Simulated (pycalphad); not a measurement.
# Phase fractions of Zr-52.2Si (at.%)

CALPHAD calculation (pycalphad, COST 507 light-alloy database (1999)), 1 atm. These are 1990s assessments: newer ones move some temperatures and phases. Phase fractions are per mole of atoms. Kinetics are ignored, which matters at the lower temperatures.

```
T (°C)  LIQUID  SI4ZR5   SIZR  SI2ZR
------  ------  ------  -----  -----
2247     1.000       -      -      -
2167     0.249       -  0.751      -
2087     0.147       -  0.853      -
2007         ?       -      ?      -
1927     0.096       -  0.904      -
1847     0.084       -  0.916      -
1767     0.076       -  0.924      -
1687     0.070       -  0.930      -
1607         -       -  0.868  0.132
1527         -       -  0.868  0.132
1447         -       -  0.868  0.132
1367         -       -  0.868  0.132
1287         -       -  0.868  0.132
1207         -       -  0.868  0.132
1127         -       -  0.868  0.132
1047         -       -  0.868  0.132
967          -       -  0.868  0.132
887          -       -  0.868  0.132
807          -       -  0.868  0.132
727          -       -  0.868  0.132
647          -       -  0.868  0.132
567          -       -  0.868  0.132
487          -       -  0.868  0.132
407          -       -  0.868  0.132
327          -       -  0.868  0.132
247          -       -  0.868  0.132
```

**Question.** What belongs in the gaps?

**Answer.** 
- 2007, LIQUID: 0.114
- 2007, SIZR: 0.886

Database names, with the compositions (at.%) that they take in these runs: SI4ZR5: Zr 56 Si 44; SIZR: Zr 50 Si 50; SI2ZR: Si 67 Zr 33.
